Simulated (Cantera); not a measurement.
Input: 1 mol C3H6, 0.011 mol NH3, 45 mol H2, at 2225 °C and 1.33 mbar.

Cantera equilibrium calculation (NASA polynomials, part measured and part estimated; ideal gas, pure solids and liquids). Candidate condensed phases: C, C6H6, C7H8, C8H18; 92 gas species. Rates play no part.

Base state: H2 0.507, H 0.486, C2H2 (acetylene) 0.00544, C2H 0.000373, C3 0.000362, HCN 0.000135, C 0.000122, C2 3.34e-5 (mole fractions); condensed: C(graphite).

Task: What changes in the equilibrium state with this change: C3H6 replaced by CH3OH?

Result: 
```tsv
species	before	after
H2	0.507	0.501
H	0.486	0.483
CO	0	0.0158
C2H2 (acetylene)	0.00544	2.71e-9
C2H	0.000373	<1e-9
C3	0.000362	<1e-9
C2	3.34e-5	<1e-9
C4H2	2.41e-5	<1e-9
C(graphite), mol	2.16	0
```
Further candidate phases: H2O.

Task: What changes in the equilibrium state with this change: pressure from 1.33 mbar to 17.0 Pa?

Result: 
| species | before | after |
|---|---|---|
| H | 0.486 | 0.813 |
| H2 | 0.507 | 0.181 |
| C3 | 0.000362 | 0.00284 |
| C2H2 (acetylene) | 0.00544 | 0.00194 |
| C | 0.000122 | 0.000954 |
| C2 | 3.34e-5 | 0.000262 |
| C(graphite), mol | 2.16 | 1.75 |
